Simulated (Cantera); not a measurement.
**Gas-phase reforming**

An isothermal, constant-pressure homogeneous reactor starts with 71.7 % CH₄, 26.5 % CO₂, 1.79 % N₂, at 1498 K and 6600 Torr.

Detailed kinetics in Cantera: GRI-Mech 3.0 (53 species, 325 reactions). GRI-Mech 3.0 stops at C3 and has no aromatics, soot or wall deposition, so with more carbon than oxygen in the feed, carbon stays in small species such as C2H2 where larger ones or solid carbon would form.

```json
[
 {"t (s)": "6.00e-5", "x CH₄": "0.717", "x CO₂": "0.265", "x CH₂CO": "<1e-12", "x C₂H₆": "6.92e-5", "x H₂O": "4.76e-7"},
 {"t (s)": "0.000235", "x CH₄": "0.716", "x CO₂": "0.265", "x CH₂CO": "6.34e-12", "x C₂H₆": "0.000355", "x H₂O": "2.10e-6"},
 {"t (s)": "0.000917", "x CH₄": "0.713", "x CO₂": "0.265", "x CH₂CO": "1.55e-10", "x C₂H₆": "0.00130", "x H₂O": "1.19e-5"},
 {"t (s)": "0.00358", "x CH₄": "0.699", "x CO₂": "0.264", "x CH₂CO": "5.50e-9", "x C₂H₆": "0.00266", "x H₂O": "0.000129"},
 {"t (s)": "0.0140", "x CH₄": "0.639", "x CO₂": "0.254", "x CH₂CO": "1.69e-7", "x C₂H₆": "0.00197", "x H₂O": "0.00185"},
 {"t (s)": "0.0548", "x CH₄": "0.487", "x CO₂": "0.215", "x CH₂CO": "2.23e-6", "x C₂H₆": "0.00106", "x H₂O": "0.0192"},
 {"t (s)": "0.214", "x CH₄": "0.303", "x CO₂": "0.104", "x CH₂CO": "1.39e-5", "x C₂H₆": "0.000986", "x H₂O": "0.103"},
 {"t (s)": "0.837", "x CH₄": "0.257", "x CO₂": "0.0407", "x CH₂CO": "1.95e-5", "x C₂H₆": "0.000920", "x H₂O": "0.138"},
 {"t (s)": "3.27", "x CH₄": "0.262", "x CO₂": "0.0307", "x CH₂CO": "1.11e-5", "x C₂H₆": "0.000834", "x H₂O": "0.0964"},
 {"t (s)": "12.8", "x CH₄": "0.254", "x CO₂": "0.0150", "x CH₂CO": "5.61e-6", "x C₂H₆": "0.000650", "x H₂O": "0.0451"},
 {"t (s)": "50.0", "x CH₄": "0.235", "x CO₂": "0.00321", "x CH₂CO": "3.78e-6", "x C₂H₆": "0.000481", "x H₂O": "0.00986"}
]
```
x: mole fraction; the columns are a selection and need not sum to one.

Equilibrium at this temperature and pressure: CH₄ 0.223, CO₂ 1.07e-5, CH₂CO 3.38e-6, C₂H₆ 0.000415, H₂O 3.37e-5 (gas phase only).
